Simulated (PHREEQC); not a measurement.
PHREEQC input (ion-association model, phreeqc.dat):

```
SOLUTION 1
  temp 25
  units mmol/kgw
  pH 7 charge
  P 2
  N(-3) 4
END
```

Output:

```
Initial solution 1.

-----------------------------Solution composition------------------------------

	Elements           Molality       Moles

	N(-3)             4.000e-03   4.000e-03
	P                 2.000e-03   2.000e-03

----------------------------Description of solution----------------------------

                                       pH  =   8.028      Charge balance
                                       pe  =   4.000
    Specific Conductance (µS/cm,  25°C)  = 439
                        Density (g/cm³)  =   0.99721
                               Volume (L)  =   1.00306
                        Activity of water  =   1.000
                 Ionic strength (mol/kgw)  =   5.575e-03
                       Mass of water (kg)  =   1.000e+00
                 Total alkalinity (eq/kg)  =   2.000e-03
                       Temperature (°C)  =  25.00
                  Electrical balance (eq)  =  -2.349e-13
 Percent error, 100*(Cat-|An|)/(Cat+|An|)  =  -0.00
                               Iterations  =   5
                                  Total H  = 1.110304e+02
                                  Total O  = 5.551422e+01

----------------------------Distribution of species----------------------------

                                               Log       Log       Log    mole V
   Species          Molality    Activity  Molality  Activity     Gamma  cm³/mol

   OH-             1.171e-06   1.080e-06    -5.931    -5.966    -0.035     -4.06
   H+              1.007e-08   9.369e-09    -7.997    -8.028    -0.031      0.00
   H2O             5.551e+01   9.999e-01     1.744    -0.000     0.000     18.07
H(0)          1.241e-27
   H2              6.207e-28   6.215e-28   -27.207   -27.207     0.001     28.61
N(-3)         4.000e-03
   NH4+            3.788e-03   3.488e-03    -2.422    -2.457    -0.036     18.00
   NH3             2.119e-04   2.121e-04    -3.674    -3.673     0.001     24.42
O(0)          2.156e-38
   O2              1.078e-38   1.079e-38   -37.967   -37.967     0.001     30.40
P             2.000e-03
   HPO4-2          1.787e-03   1.307e-03    -2.748    -2.884    -0.136      6.87
   H2PO4-          2.132e-04   1.973e-04    -3.671    -3.705    -0.034     33.25
   PO4-3           1.291e-07   6.290e-08    -6.889    -7.201    -0.312    -22.88
   H3PO4           2.718e-10   2.721e-10    -9.566    -9.565     0.001     47.41

------------------------------Saturation indices-------------------------------

  Phase               SI** log IAP   log K(298 K,   1 atm)

  H2(g)           -24.11    -27.21   -3.10  H2
  H2O(g)           -1.50     -0.00    1.50  H2O
  NH3(g)           -5.47     -3.67    1.80  NH3
  O2(g)           -35.07    -37.97   -2.89  O2

**For a gas, SI = log10(fugacity). Fugacity = pressure * phi / 1 atm.
  For ideal gases, phi = 1.
```

No solid was allowed to form. Rows of some solids may be left out of the saturation table. The pe isn't typed and stays at its default of 4, so the indices of metals, sulfur and redox gases mean little.
